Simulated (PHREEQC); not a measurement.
PHREEQC input (ion-association model, phreeqc.dat):

```
SOLUTION 1
  temp 18
  units mol/kgw
  pH 7 charge
  K 0.14024
  Cl 0.00024
END
```

Output (species under 1e-10 mol/kgw left out):

```
Initial solution 1.

-----------------------------Solution composition------------------------------

	Elements           Molality       Moles

	Cl                2.400e-04   2.400e-04
	K                 1.402e-01   1.402e-01

----------------------------Description of solution----------------------------

                                       pH  =  13.251      Charge balance
                                       pe  =   4.000
    Specific Conductance (µS/cm,  18°C)  = 26204
                        Density (g/cm³)  =   1.00574
                               Volume (L)  =   1.00212
                        Activity of water  =   0.995
                 Ionic strength (mol/kgw)  =   1.402e-01
                       Mass of water (kg)  =   1.000e+00
                 Total alkalinity (eq/kg)  =   1.400e-01
                       Temperature (°C)  =  18.00
                  Electrical balance (eq)  =  -3.220e-15
 Percent error, 100*(Cat-|An|)/(Cat+|An|)  =  -0.00
                               Iterations  =  11
                                  Total H  = 1.111524e+02
                                  Total O  = 5.564622e+01

----------------------------Distribution of species----------------------------

                                               Log       Log       Log    mole V
   Species          Molality    Activity  Molality  Activity     Gamma  cm³/mol

   OH-             1.400e-01   1.033e-01    -0.854    -0.986    -0.132     -3.98
   H2O             5.551e+01   9.952e-01     1.744    -0.002     0.000     18.04
Cl            2.400e-04
   Cl-             2.400e-04   1.786e-04    -3.620    -3.748    -0.128     18.12
K             1.402e-01
   K+              1.402e-01   1.040e-01    -0.853    -0.983    -0.130      9.03

------------------------------Saturation indices-------------------------------

  Phase               SI** log IAP   log K(291 K,   1 atm)

  H2(g)           -34.54    -37.62   -3.08  H2
  H2O(g)           -1.69     -0.00    1.69  H2O
  O2(g)           -16.62    -19.46   -2.84  O2
  Sylvite          -5.60     -4.73    0.86  KCl

**For a gas, SI = log10(fugacity). Fugacity = pressure * phi / 1 atm.
  For ideal gases, phi = 1.
```

No solid was allowed to form. Complexes and solids missing from the database can't appear. Rows of some solids may be left out of the saturation table. The pe isn't typed and stays at its default of 4, so the indices of metals, sulfur and redox gases mean little. Solids whose constants lack an enthalpy keep their 25 °C log K in the table.
